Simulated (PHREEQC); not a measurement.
PHREEQC input (Pitzer model, pitzer.dat):

```
SOLUTION 1
  temp 25
  units mol/kgw
  pH 7 charge
  S(6) 1.85
  Na 3.31
  K 0.5
  Cl 0.11
END
```

Output (species under 1e-12 mol/kgw left out):

```
Initial solution 1.

-----------------------------Solution composition------------------------------

	Elements           Molality       Moles

	Cl                1.100e-01   1.100e-01
	K                 5.000e-01   5.000e-01
	Na                3.310e+00   3.310e+00
	S(6)              1.850e+00   1.850e+00

----------------------------Description of solution----------------------------

                                       pH  =   7.414      Charge balance
                                       pe  =   4.000
    Specific Conductance (µS/cm,  25°C)  = 105291
                        Density (g/cm³)  =   1.20141
                               Volume (L)  =   1.06314
                        Activity of water  =   0.936
                 Ionic strength (mol/kgw)  =   5.660e+00
                       Mass of water (kg)  =   1.000e+00
                 Total alkalinity (eq/kg)  =  -2.962e-16
                       Temperature (°C)  =  25.00
                  Electrical balance (eq)  =  -9.428e-13
 Percent error, 100*(Cat-|An|)/(Cat+|An|)  =  -0.00
                               Iterations  =  12
                         Gamma iterations  =   5
                      Osmotic coefficient  =   0.63395
                         Density of water  =   0.99704
                                  Total H  = 1.110124e+02
                                  Total O  = 6.290622e+01

----------------------------Distribution of species----------------------------

                                                    MacInnes  MacInnes
                                MacInnes       Log       Log       Log    mole V
   Species          Molality    Activity  Molality  Activity     Gamma  cm³/mol

   OH-             4.377e-07   2.460e-07    -6.359    -6.609    -0.250      4.28
   H+              6.252e-08   3.852e-08    -7.204    -7.414    -0.210      0.00
   H2O             5.551e+01   9.362e-01     1.744    -0.029     0.000     18.07
Cl            1.100e-01
   Cl-             1.100e-01   6.659e-02    -0.959    -1.177    -0.218     20.04
K             5.000e-01
   K+              5.000e-01   1.811e-01    -0.301    -0.742    -0.441     11.98
Na            3.310e+00
   Na+             3.310e+00   1.393e+00     0.520     0.144    -0.376      1.18
S(6)          1.850e+00
   SO4-2           1.850e+00   4.021e-02     0.267    -1.396    -1.663     25.99
   HSO4-           3.752e-07   1.475e-07    -6.426    -6.831    -0.405     42.00

------------------------------Saturation indices-------------------------------

  Phase               SI** log IAP   log K(298 K,   1 atm)

  Arcanite         -1.00     -2.88   -1.88  K2SO4
  Glaserite        -1.07     -4.87   -3.80  NaK3(SO4)2
  H2O(g)           -1.53     -0.03    1.50  H2O
  Halite           -2.61     -1.03    1.58  NaCl
  Mirabilite       -0.15     -1.39   -1.24  Na2SO4:10H2O
  Misenite        -49.39    -60.19  -10.81  K8H6(SO4)7
  Sylvite          -2.82     -1.92    0.90  KCl
  Thenardite       -0.81     -1.11   -0.30  Na2SO4

**For a gas, SI = log10(fugacity). Fugacity = pressure * phi / 1 atm.
  For ideal gases, phi = 1.
```

Precipitation was switched off in this run. Rows of some solids may be left out of the saturation table. The pe isn't typed and stays at its default of 4, so the indices of metals, sulfur and redox gases mean little.
